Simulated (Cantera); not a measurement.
Source: NASA polynomial tables (part measured, part estimated), evaluated in Cantera. Values are per mole of reaction as written; species without (g) are pure solids or liquids, kept so even where they would boil at 1 bar. VO: taken at fixed stoichiometry.

2 VO₂(g) = 2 VO + O₂(g), with ΔH° = -398.2 kJ and ΔS° = -247.1 J/K at 300 K.

Question: How far is the shortcut ΔG° ≈ ΔH°(300 K) − T·ΔS°(300 K) from the full temperature-dependent value at 1900, 1975, 2050, 2125, 2200, 2275, 2350, 2425, 2500 K?

Answer: 
```tsv
T (K)	shortcut (kJ)	full (kJ)	difference (kJ)	difference in log10 K	condensed phases
1900	71.2	-1.8	73.0	-2.01	VO(s)
1975	89.7	10.7	79.0	-2.09	VO(s)
2050	108.2	23.0	85.3	-2.17	VO(s)
2125	126.8	31.8	95.0	-2.33	VO(l)
2200	145.3	39.8	105.5	-2.51	VO(l)
2275	163.8	47.6	116.2	-2.67	VO(l)
2350	182.3	55.4	126.9	-2.82	VO(l)
2425	200.9	63.0	137.8	-2.97	VO(l)
2500	219.4	70.6	148.8	-3.11	VO(l)
```
The shortcut ignores heat capacities and the phase changes listed.
